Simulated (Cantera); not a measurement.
A perfectly stirred reactor is fed with 5.73 % C2H4, 19.8 % O2, 74.5 % N2, equivalence ratio 0.87, at 1.00 atm; it is adiabatic with a 775 K inlet, and is followed from long to short residence time, starting on the burning branch (τ in s: 0.024, 0.0091, 0.0035, 0.0013, 0.0005, 0.00019, 7.2e-05, 2.7e-05, 1e-05).

Model: GRI-Mech 3.0 (53 species, 325 reactions), integrated in Cantera. GRI-Mech 3.0 was tuned for natural gas; its chemistry of ethylene as a main component is partial and can be far from experiment.

x: mole fraction; the columns are a selection and need not sum to one.

```json
[
 {"τ (s)": "0.024", "T (K)": "2468", "x C2H4": "1.63e-6", "x O2": "0.0314", "x CH2O": "2.33e-7", "x CH2": "1.40e-7", "x N2O": "4.38e-7", "x HO2": "3.26e-6"},
 {"τ (s)": "0.0091", "T (K)": "2444", "x C2H4": "3.87e-6", "x O2": "0.0333", "x CH2O": "5.53e-7", "x CH2": "3.34e-7", "x N2O": "3.93e-7", "x HO2": "3.28e-6"},
 {"τ (s)": "0.0035", "T (K)": "2394", "x C2H4": "(withheld)", "x O2": "0.0359", "x CH2O": "(withheld)", "x CH2": "(withheld)", "x N2O": "(withheld)", "x HO2": "3.38e-6"},
 {"τ (s)": "0.0013", "T (K)": "2310", "x C2H4": "1.82e-5", "x O2": "0.0391", "x CH2O": "2.47e-6", "x CH2": "1.41e-6", "x N2O": "2.40e-7", "x HO2": "4.04e-6"},
 {"τ (s)": "0.00050", "T (K)": "2215", "x C2H4": "(withheld)", "x O2": "0.0423", "x CH2O": "(withheld)", "x CH2": "(withheld)", "x N2O": "(withheld)", "x HO2": "(withheld)"},
 {"τ (s)": "0.00019", "T (K)": "2118", "x C2H4": "9.20e-5", "x O2": "0.0457", "x CH2O": "1.15e-5", "x CH2": "5.32e-6", "x N2O": "1.70e-7", "x HO2": "8.39e-6"},
 {"τ (s)": "7.2e-5", "T (K)": "2026", "x C2H4": "0.000246", "x O2": "0.0508", "x CH2O": "2.92e-5", "x CH2": "1.18e-5", "x N2O": "1.52e-7", "x HO2": "1.40e-5"},
 {"τ (s)": "2.7e-5", "T (K)": "1916", "x C2H4": "0.000880", "x O2": "0.0624", "x CH2O": "9.46e-5", "x CH2": "3.12e-5", "x N2O": "1.23e-7", "x HO2": "3.51e-5"},
 {"τ (s)": "1.0e-5", "T (K)": "775", "x C2H4": "0.0573", "x O2": "0.198", "x CH2O": "<1e-12", "x CH2": "<1e-12", "x N2O": "<1e-12", "x HO2": "<1e-12"}
]
```

Task: Some entries are withheld; supply them.

Result: 
- 0.0035, x C2H4: 8.46e-6
- 0.0035, x CH2O: 1.19e-6
- 0.0035, x CH2: 7.12e-7
- 0.0035, x N2O: 3.14e-7
- 0.00050, x C2H4: 3.91e-5
- 0.00050, x CH2O: 5.12e-6
- 0.00050, x CH2: 2.67e-6
- 0.00050, x N2O: 1.97e-7
- 0.00050, x HO2: 5.60e-6
